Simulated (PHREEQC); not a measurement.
Part of a PHREEQC output (ion-association model, wateq4f.dat) (species under 1e-09 mol/kgw left out):

```
Initial solution 1.

-----------------------------Solution composition------------------------------

	Elements           Molality       Moles

	Cl                3.300e-03   3.300e-03
	Cu(2)             5.900e-02   5.900e-02
	S(6)              5.900e-02   5.900e-02

----------------------------Description of solution----------------------------

                                       pH  =   2.875      Charge balance
                                       pe  =   4.000
                        Activity of water  =   0.998
                 Ionic strength (mol/kgw)  =   1.334e-01
                       Mass of water (kg)  =   1.000e+00
                 Total alkalinity (eq/kg)  =  -3.300e-03
                       Temperature (°C)  =  20.00
                  Electrical balance (eq)  =  -3.788e-13
 Percent error, 100*(Cat-|An|)/(Cat+|An|)  =  -0.00
                               Iterations  =   9
                                  Total H  = 1.110157e+02
                                  Total O  = 5.574222e+01

----------------------------Distribution of species----------------------------

                                               Log       Log       Log    mole V
   Species          Molality    Activity  Molality  Activity     Gamma  cm³/mol

   H+              1.638e-03   1.334e-03    -2.786    -2.875    -0.089      0.00
   H2O             5.551e+01   9.983e-01     1.744    -0.001     0.000     18.05
Cl            3.300e-03
   Cl-             3.217e-03   2.395e-03    -2.493    -2.621    -0.128     (0)
   CuCl+           8.293e-05   6.220e-05    -4.081    -4.206    -0.125     (0)
   CuCl2           7.342e-08   7.571e-08    -7.134    -7.121     0.013     (0)
Cu(2)         5.900e-02
   Cu+2            3.332e-02   1.238e-02    -1.477    -1.907    -0.430     (0)
   CuSO4           2.559e-02   2.639e-02    -1.592    -1.579     0.013     (0)
   CuCl+           8.293e-05   6.220e-05    -4.081    -4.206    -0.125     (0)
   CuOH+           1.235e-07   9.261e-08    -6.908    -7.033    -0.125     (0)
   CuCl2           7.342e-08   7.571e-08    -7.134    -7.121     0.013     (0)
   Cu2(OH)2+2      6.538e-09   2.265e-09    -8.185    -8.645    -0.460     (0)
S(6)          5.900e-02
   SO4-2           3.174e-02   1.082e-02    -1.498    -1.966    -0.468     (0)
   CuSO4           2.559e-02   2.639e-02    -1.592    -1.579     0.013     (0)
   HSO4-           1.663e-03   1.261e-03    -2.779    -2.899    -0.120     (0)

------------------------------Saturation indices-------------------------------

  Phase               SI** log IAP   log K(293 K,   1 atm)

  Antlerite        -4.48      3.81    8.29  Cu3(OH)4SO4
  Atacamite        -5.39      2.19    7.57  Cu2(OH)3Cl
  Brochantite      -7.69      7.65   15.34  Cu4(OH)6SO4
  Chalcanthite     -1.22     -3.88   -2.66  CuSO4:5H2O
  Cu(OH)2          -4.99      3.84    8.83  Cu(OH)2
  CuOCuSO4        -12.01     -0.03   11.97  CuO:CuSO4
  CuSO4            -7.11     -3.87    3.24  CuSO4
  H2(g)           -13.75    -16.88   -3.13  H2
  H2O(g)           -1.64     -0.00    1.64  H2O
  Langite          -9.64      7.65   17.29  Cu4(OH)6SO4:H2O
  Melanothallite  -11.03     -7.15    3.88  CuCl2
  O2(g)           -57.41    -60.27   -2.85  O2
  Tenorite         -3.97      3.84    7.81  CuO

**For a gas, SI = log10(fugacity). Fugacity = pressure * phi / 1 atm.
  For ideal gases, phi = 1.
```

Question: What share of the S does its main species hold, and what mean charge does dissolved S carry?

Answer: SO4-2 holds 54 % of the S; over all its species the charge per S is -1.10.

This is a speciation only: nothing precipitates in the calculation. Rows of some solids may be left out of the saturation table. The pe isn't typed and stays at its default of 4, so the indices of metals, sulfur and redox gases mean little.
